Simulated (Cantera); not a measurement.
Predominance diagram of Ca at 1602 °C against the partial pressures of O2 and Br2 (log10, bar). Source: NASA polynomial tables (part measured, part estimated), evaluated in Cantera. Candidates: Ca(l), CaBr2(l), CaO(s). Only these pure phases compete in this equilibrium. Not in the tables: oxide halides.

Which phase is stable at these pairs, and which metal-bearing vapour leads over it? (-24, -1.8); (-22.2, -2.7); (-2.6, 0); (-2.6, -2.7); (-15.1, 0); (-13.3, -0.9); (-11.5, -1.8)


```tsv
log p(O2)	log p(Br2)	phase	chief vapour	log p (bar)
-24	-1.8	CaBr2(l)	CaBr2	-0.6
-22.2	-2.7	CaBr2(l)	CaBr2	-0.6
-2.6	0	CaBr2(l)	CaBr2	-0.6
-2.6	-2.7	CaO(s)	CaBr2	-1.0
-15.1	0	CaBr2(l)	CaBr2	-0.6
-13.3	-0.9	CaBr2(l)	CaBr2	-0.6
-11.5	-1.8	CaBr2(l)	CaBr2	-0.6
```
